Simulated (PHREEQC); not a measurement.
0.2 mol of SiO2(a) (SiO2) is brought to equilibrium with 1 kg of water holding 0.0021 mol NaOH, with rising amounts of HBr, at 48 °C. Oxygen is held at 0.21 atm. No CO2 enters from the air. Names ending in (a), (am) or -a are amorphous solids. Solids allowed: SiO2(a). Others were left out.

All values are PHREEQC results (ion-association model, wateq4f.dat), not measurements.

```json
[
 {"HBr added (mol)": "0", "pH": "9.34", "dissolved Si (mol/kgw)": "0.00490", "H3SiO4- (mol/kgw)": "0.00199"},
 {"HBr added (mol)": "0.00208", "pH": "7.32", "dissolved Si (mol/kgw)": "0.00293", "H3SiO4- (mol/kgw)": "1.90e-5"},
 {"HBr added (mol)": "0.00417", "pH": "2.71", "dissolved Si (mol/kgw)": "0.00291", "H3SiO4- (mol/kgw)": "4.76e-10"},
 {"HBr added (mol)": "0.00625", "pH": "2.42", "dissolved Si (mol/kgw)": "0.00290", "H3SiO4- (mol/kgw)": "2.44e-10"},
 {"HBr added (mol)": "0.00833", "pH": "2.24", "dissolved Si (mol/kgw)": "0.00290", "H3SiO4- (mol/kgw)": "1.66e-10"},
 {"HBr added (mol)": "0.0104", "pH": "2.12", "dissolved Si (mol/kgw)": "0.00290", "H3SiO4- (mol/kgw)": "1.27e-10"},
 {"HBr added (mol)": "0.0125", "pH": "2.03", "dissolved Si (mol/kgw)": "0.00290", "H3SiO4- (mol/kgw)": "1.03e-10"},
 {"HBr added (mol)": "0.0146", "pH": "1.95", "dissolved Si (mol/kgw)": "0.00290", "H3SiO4- (mol/kgw)": "8.68e-11"},
 {"HBr added (mol)": "0.0167", "pH": "1.89", "dissolved Si (mol/kgw)": "0.00289", "H3SiO4- (mol/kgw)": "7.53e-11"},
 {"HBr added (mol)": "0.0187", "pH": "1.83", "dissolved Si (mol/kgw)": "0.00289", "H3SiO4- (mol/kgw)": "6.70e-11"},
 {"HBr added (mol)": "0.0208", "pH": "1.78", "dissolved Si (mol/kgw)": "0.00289", "H3SiO4- (mol/kgw)": "6.01e-11"},
 {"HBr added (mol)": "0.0229", "pH": "1.74", "dissolved Si (mol/kgw)": "0.00289", "H3SiO4- (mol/kgw)": "5.46e-11"},
 {"HBr added (mol)": "0.025", "pH": "1.70", "dissolved Si (mol/kgw)": "0.00289", "H3SiO4- (mol/kgw)": "5.01e-11"}
]
```

Constants without temperature data keep their 25 °C values here.
